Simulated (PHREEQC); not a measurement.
## Brackish or sea water: an equilibrium model

Model water analysis in mmol/kgw, 25 °C, pH 7.2: Na 107; K 15.6; Ca 0.524; Mg 2.37; Cl 110; S(6) 6.72; Alkalinity (meq/kgw) 4.22; Li 1.17; Ba 0.02.

Valence states are taken as typed.

All values are PHREEQC results (ion-association model, phreeqc.dat), not measurements.

The ionic strength is 0.134 mol/kgw, the specific conductance is 13000 µS/cm and the density comes out as 1.003 g/cm³. The charge-balance error comes out as 0.8 %.

```csv
species,molality,activity,log γ
Cl-,0.110,0.0820,-0.128
Na+,0.106,0.0814,-0.114
K+,0.0154,0.0114,-0.129
SO4-2,0.00523,0.00176,-0.472
HCO3-,0.00401,0.00309,-0.113
Mg+2,0.00202,0.000765,-0.423
Li+,0.00116,0.000904,-0.109
NaSO4-,0.000934,0.000720,-0.113
Ca+2,0.000464,0.000167,-0.445
CO2,0.000427,0.000440,0.013
```

This is a speciation only: nothing precipitates in the calculation. The solution is supersaturated, for example in Barite, so a real one may precipitate; this is no full list.
